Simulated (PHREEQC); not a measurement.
0.16 g of hydrous ferric oxide (600 m²/g; 0.2 weak and 0.005 strong sites per Fe, Dzombak-Morel constants, diffuse double layer) in 1 kg of water with 0.01 mol/kgw of an inert sodium salt and 8.2e-06 mol/kgw ZnSO4 and 0.00027 mol/kgw CdCl2, at 25 °C; the pH is set by adding NaOH or the inert anion's acid. O2 is buffered at 0.21 atm. No CO2 enters from the air. Precipitation was switched off in this run.

The numbers come from PHREEQC with the ion-association model, wateq4f.dat.

| pH | S sorbed (%) | Zn sorbed (%) | Cd sorbed (%) | surface charge σ (C/m²) | surface potential ψ (mV) |
|---|---|---|---|---|---|
| 3 | 100.0 | 0.0 | 0.0 | 0.313 | 200 |
| 3.38 | 100.0 | 0.0 | 0.0 | 0.279 | 195 |
| 4.12 | 99.9 | 0.0 | 0.0 | 0.197 | ___ |
| 4.5 | 99.8 | 0.1 | 0.0 | 0.156 | 166 |
| 4.88 | ___ | 0.7 | ___ | 0.120 | 153 |
| 5.62 | 94.6 | 6.1 | 1.7 | 0.068 | 124 |
| 6 | 83.8 | 10.6 | 2.9 | 0.050 | 108 |
| 6.38 | 59.7 | ___ | ___ | ___ | 92 |
| 7.12 | ___ | 61.8 | 17.3 | 0.021 | 68 |
| 7.5 | 8.9 | 78.1 | 31.0 | 0.019 | 63 |
| 7.88 | 4.7 | 85.8 | 44.4 | 0.017 | 59 |
| 8.62 | 1.0 | 83.2 | 61.2 | ___ | 54 |
| 9 | 0.4 | 62.9 | 65.5 | 0.014 | 52 |

**Question.** Some entries are withheld; supply them.

**Answer.** 
- 4.12, surface potential ψ (mV): 178
- 4.88, S sorbed (%): 99.4
- 4.88, Cd sorbed (%): 0.2
- 6.38, Zn sorbed (%): 18.4
- 6.38, Cd sorbed (%): 4.2
- 6.38, surface charge σ (C/m²): 0.036
- 7.12, S sorbed (%): 16.3
- 8.62, surface charge σ (C/m²): 0.015

Along this series the solution becomes supersaturated in solids that the run did not let form, among them Cd(OH)2. Species that the database lacks are ignored. The oxide is taken as insoluble; below pH 4 it would dissolve.
